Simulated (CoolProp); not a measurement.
CHF3 (R23) at 298.15 K and 2.5 MPa is throttled through a valve to 0.475 MPa with no heat exchange. Each further row changes one setting.

Values from CoolProp's reference Helmholtz-energy equation of state, Penoncello 2003.

```
case                       temperature change (K)  final density (kg/m³)
-------------------------  ----------------------  ---------------------
as stated                                   -31.3                   15.9
outlet pressure 0.142 MPa                   -37.6                   4.67
outlet pressure 0.617 MPa                   -28.8                   20.7
```
